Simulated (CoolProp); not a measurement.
The fluid at 293.15 K and 0.509 MPa flows at 6.5 m/s in a round tube of 1 mm bore and 15 µm roughness, fully developed (64/Re and Nu = 3.66 if laminar; Colebrook and Gnielinski if turbulent). The same conditions are run with several fluids, on thermodynamics alone (safety and materials aside).

The numbers come from the reference Helmholtz-energy equation of state of each fluid (R404A: Lemmon 2003; CHF3 (R23): Penoncello 2003; R13: Platzer 1990; propylene: Lemmon 2013; R143a: Lemmon and Jacobsen 2000) in CoolProp. The equations of Platzer and Polt are older, rougher fits. Blends and air are pseudo-pure fits.

```tsv
fluid	Reynolds number	Darcy friction factor	pressure drop (Pa/m)	heat-transfer coefficient (W/(m² K))	mass flow (kg/h)
R404A	12100	0.0473	22500	841	0.414
CHF3 (R23)	6750	___	16000	464	0.281
R13	10500	0.0477	23200	635	___
propylene	7370	0.0493	9950	621	___
R143a	11500	___	19500	833	0.357
```

Problem. Fill in the missing entries.

Solution. 
- CHF3 (R23), Darcy friction factor: 0.0497
- R13, mass flow (kg/h): 0.422
- propylene, mass flow (kg/h): 0.176
- R143a, Darcy friction factor: 0.0474

Transport values come from each fluid's own correlations; those of R13, propylene, R143a are estimates that may be off by 10 % or more.
